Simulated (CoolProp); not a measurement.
The fluid at 298.15 K and 0.473 MPa (stagnation) flows isentropically through a choked orifice. The same conditions are run with several fluids, on thermodynamics alone (safety and materials aside).

The numbers come from the reference Helmholtz-energy equation of state of each fluid (sulfur hexafluoride: Guder 2009; R115: Lemmon 2016; propane: Lemmon 2009; CHF3 (R23): Penoncello 2003; fluorine: de Reuck 1990) in CoolProp.

| fluid | throat to inlet pressure ratio | mass flux (kg/(m² s)) | throat temperature (K) |
|---|---|---|---|
| sulfur hexafluoride | 0.590 | 2320 | 283.7 |
| R115 | 0.598 | 2400 | 285.0 |
| propane | 0.584 | 1300 | 278.4 |
| CHF3 (R23) | 0.564 | 1660 | 270.0 |
| fluorine | 0.532 | 1260 | 251.4 |
